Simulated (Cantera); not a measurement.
Cantera run, input and output.

```python
import numpy as np
import cantera as ct

gas = ct.Solution("gri30.yaml")
gas.TPX = 1550, 2000000, {'CH4': 1, 'C2H6': 0.065, 'O2': 4.74, 'N2': 17.8}
reactor = ct.IdealGasReactor(gas, energy="on", clone=False)
net = ct.ReactorNet([reactor])
net.rtol, net.atol = 1e-08, 1e-16
show = ['CH4', 'C2H6', 'O2', 'O', 'H2O2', 'CH2CO', 'HCO']
times = np.geomspace(5e-06, 0.3, 13)

steps = ct.SolutionArray(gas, extra=["t"])
rows = []
print(f"{'t/s':>10s}{'T/K':>9s}{'P/Pa':>11s}" + "".join(f"{s:>11s}" for s in show))
for t in times:
    while net.time < t:
        t_next = net.step()
        steps.append(gas.state, t=t_next)
    rows.append([np.interp(t, steps.t, y) for y in (steps.T, steps.P, *steps(*show).X.T)])
    print(f"{t:10.3e}{rows[-1][0]:9.1f}{rows[-1][1]:11.4g}" + "".join(f"{x:11.3e}" for x in rows[-1][2:]))
rate = np.gradient(steps.T, steps.t)
print("integrator steps:", len(steps.t))
if steps.T.max() > steps.T[0] + 200:
    print(f"time of steepest temperature rise: {steps.t[rate.argmax()]:.4e} s")
gas.TPX = 1550, 2000000, {'CH4': 1, 'C2H6': 0.065, 'O2': 4.74, 'N2': 17.8}
gas.equilibrate("UV")
print(f"equilibrium (UV): T = {gas.T:.1f} K  " + "  ".join(f"{s} {gas[s].X[0]:.3e}" for s in show))
```

Output:

```
       t/s      T/K       P/Pa        CH4       C2H6         O2          O       H2O2      CH2CO        HCO
 5.000e-06   1550.0      2e+06  4.221e-02  2.675e-03  2.007e-01  5.483e-07  9.174e-07  6.714e-08  4.784e-09
 1.251e-05   1560.2  2.014e+06  4.066e-02  2.464e-03  1.993e-01  2.381e-06  6.546e-06  6.991e-06  1.533e-07
 3.128e-05   2701.9  3.508e+06  1.142e-14  3.420e-27  1.041e-01  2.010e-03  1.759e-06  2.144e-15  2.367e-09
 7.825e-05   2698.1  3.503e+06  1.205e-17  1.066e-32  1.031e-01  1.955e-03  1.739e-06  1.717e-19  2.195e-09
 1.957e-04   2688.4   3.49e+06  1.101e-17  9.047e-33  1.010e-01  1.860e-03  1.690e-06  1.503e-19  2.046e-09
 4.896e-04   2673.5  3.469e+06  9.571e-18  7.018e-33  9.781e-02  1.723e-03  1.618e-06  1.225e-19  1.837e-09
 1.225e-03   2661.8  3.454e+06  8.536e-18  5.707e-33  9.531e-02  1.620e-03  1.561e-06  1.036e-19  1.684e-09
 3.064e-03   2659.2   3.45e+06  8.323e-18  5.452e-33  9.477e-02  1.598e-03  1.549e-06  9.984e-20  1.653e-09
 7.663e-03   2659.2   3.45e+06  8.319e-18  5.448e-33  9.476e-02  1.597e-03  1.549e-06  9.978e-20  1.652e-09
 1.917e-02   2659.2   3.45e+06  8.319e-18  5.448e-33  9.476e-02  1.597e-03  1.549e-06  9.978e-20  1.652e-09
 4.795e-02   2659.2   3.45e+06  8.319e-18  5.448e-33  9.476e-02  1.597e-03  1.549e-06  9.978e-20  1.652e-09
 1.199e-01   2659.2   3.45e+06  8.319e-18  5.448e-33  9.476e-02  1.597e-03  1.549e-06  9.978e-20  1.652e-09
 3.000e-01   2659.2   3.45e+06  8.319e-18  5.448e-33  9.476e-02  1.597e-03  1.549e-06  9.978e-20  1.652e-09
integrator steps: 1700
time of steepest temperature rise: 2.4963e-05 s
equilibrium (UV): T = 2659.2 K  CH4 1.188e-17  C2H6 9.386e-33  O2 9.476e-02  O 1.597e-03  H2O2 1.549e-06  CH2CO 1.402e-19  HCO 1.652e-09
```

Cantera simulation using GRI-Mech 3.0 (53 species, 325 reactions); the numbers are that mechanism's predictions, not measurements. The pressure lies above the range GRI-Mech 3.0 was tuned for (to about 10 atm).
